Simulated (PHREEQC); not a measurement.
Part of a PHREEQC output (ion-association model, phreeqc.dat) (species under 1e-09 mol/kgw left out):

```
Initial solution 1.

-----------------------------Solution composition------------------------------

	Elements           Molality       Moles

	N(5)              7.600e-03   7.600e-03
	Pb                3.800e-03   3.800e-03

----------------------------Description of solution----------------------------

                                       pH  =   5.147      Charge balance
                                       pe  =   4.000
    Specific Conductance (µS/cm,  35°C)  = 1141
                        Density (g/cm³)  =   0.99511
                               Volume (L)  =   1.00618
                        Activity of water  =   1.000
                 Ionic strength (mol/kgw)  =   1.090e-02
                       Mass of water (kg)  =   1.000e+00
                 Total alkalinity (eq/kg)  =   3.076e-15
                       Temperature (°C)  =  35.00
                  Electrical balance (eq)  =   4.346e-14
 Percent error, 100*(Cat-|An|)/(Cat+|An|)  =   0.00
                               Iterations  =   7
                                  Total H  = 1.110124e+02
                                  Total O  = 5.552902e+01

----------------------------Distribution of species----------------------------

                                               Log       Log       Log    mole V
   Species          Molality    Activity  Molality  Activity     Gamma  cm³/mol

   H+              7.844e-06   7.131e-06    -5.105    -5.147    -0.041      0.00
   OH-             3.277e-09   2.932e-09    -8.485    -8.533    -0.048     -3.76
   H2O             5.551e+01   9.998e-01     1.744    -0.000     0.000     18.12
N(5)          7.600e-03
   NO3-            7.352e-03   6.566e-03    -2.134    -2.183    -0.049     30.38
   PbNO3+          2.481e-04   2.224e-04    -3.605    -3.653    -0.047     (0)
Pb            3.800e-03
   Pb+2            3.543e-03   2.290e-03    -2.451    -2.640    -0.190    -15.43
   PbNO3+          2.481e-04   2.224e-04    -3.605    -3.653    -0.047     (0)
   PbOH+           6.983e-06   6.261e-06    -5.156    -5.203    -0.047     (0)
   Pb2OH+3         8.569e-07   3.210e-07    -6.067    -6.493    -0.426     (0)

------------------------------Saturation indices-------------------------------

  Phase               SI** log IAP   log K(308 K,   1 atm)

  H2(g)           -18.36    -21.49   -3.12  H2
  H2O(g)           -1.26     -0.00    1.26  H2O
  O2(g)           -43.33    -46.29   -2.96  O2
  Pb(OH)2          -0.16      7.65    7.82  Pb(OH)2

**For a gas, SI = log10(fugacity). Fugacity = pressure * phi / 1 atm.
  For ideal gases, phi = 1.
```

Q: What share of the Pb does its main species hold, and what mean charge does dissolved Pb carry?

A: Pb+2 holds 93 % of the Pb; over all its species the charge per Pb is 1.93.

This is a speciation only: nothing precipitates in the calculation. Rows of some solids may be left out of the saturation table. The pe isn't typed and stays at its default of 4, so the indices of metals, sulfur and redox gases mean little. Solids whose constants lack an enthalpy keep their 25 °C log K in the table.
